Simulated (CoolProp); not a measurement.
A simple Rankine cycle with isopentane: condensing at 289.15 K, boiler at 0.288 MPa, turbine inlet 375 K, turbine efficiency 0.85, pump efficiency 0.8, no recuperator. Each further row changes one setting.

Computed with CoolProp (reference Helmholtz-energy equation of state, Lemmon 2006). It is a short technical equation, of lower accuracy than the large ones.

| case | thermal efficiency (%) | net work (kJ/kg) | heat in (kJ/kg) | turbine exit temperature (K) | volume ratio over the turbine |
|---|---|---|---|---|---|
| as stated | 9.8 | 49.4 | 502 | 346.1 | 4.21 |
| turbine inlet 395 K | 9.6 | 52.5 | 544 | 366.2 | 4.20 |
| condensing temperature 281.15 K | 11.5 | 59.5 | 520 | 340.3 | 5.68 |
| boiler pressure 0.202 MPa | 7.6 | 38.3 | 505 | 353.4 | 2.96 |
| turbine efficiency 0.75 | 8.7 | 43.5 | 502 | 349.1 | 4.25 |
